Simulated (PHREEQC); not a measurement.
0.047 g of hydrous ferric oxide (600 m²/g; 0.2 weak and 0.005 strong sites per Fe, Dzombak-Morel constants, diffuse double layer) in 1 kg of water with 0.05 mol/kgw of an inert sodium salt and 3.5e-05 mol Na2SO4 and 1.7e-05 mol MgCl2, at 25 °C; the pH is set by adding NaOH or the inert anion's acid. Oxygen is held at 0.21 atm. The system is closed to CO2. No solid was allowed to form.

Base run: PHREEQC, ion-association model, wateq4f.dat. Each further column changes one thing. The table gives Mg sorbed (%).

| pH | base | no electrostatic term (-no_edl) | background salt from 0.05 to 0.005 mol/kgw | oxide from 0.047 to 0.23 g/kgw | 4.2e-05 mol/kgw ZnCl2 added |
|---|---|---|---|---|---|
| 4 | 0.0 | 0.0 | 0.0 | 0.0 | 0.0 |
| 4.5 | 0.0 | 0.0 | 0.0 | 0.0 | 0.0 |
| 5.5 | 0.0 | 0.0 | 0.0 | 0.0 | 0.0 |
| 6 | 0.0 | 0.0 | 0.0 | 0.0 | 0.0 |
| 6.5 | 0.0 | 0.1 | 0.0 | 0.1 | 0.0 |
| 7.5 | 0.9 | 2.4 | 1.2 | 4.3 | 0.3 |
| 8 | 7.0 | 8.8 | 9.9 | 27.1 | 1.0 |
| 8.5 | 33.8 | ___ | 43.3 | 74.5 | 4.2 |
| 9.5 | 94.7 | 44.2 | 97.3 | ___ | ___ |
| 10 | 99.2 | ___ | ___ | 99.9 | ___ |
| 10.5 | 99.9 | 47.9 | 100.0 | 100.0 | 96.5 |
| 11.5 | 100.0 | 37.8 | 100.0 | 100.0 | 99.9 |
| 12 | 100.0 | 24.8 | 100.0 | 100.0 | 100.0 |

What belongs in the gaps?


- 8.5, no electrostatic term (-no_edl): 21.4
- 9.5, oxide from 0.047 to 0.23 g/kgw: 99.4
- 9.5, 4.2e-05 mol/kgw ZnCl2 added: 48.3
- 10, no electrostatic term (-no_edl): 47.6
- 10, background salt from 0.05 to 0.005 mol/kgw: 99.7
- 10, 4.2e-05 mol/kgw ZnCl2 added: 81.3

 In at least one series the solution becomes supersaturated in solids that the run did not let form, among them Brucite.
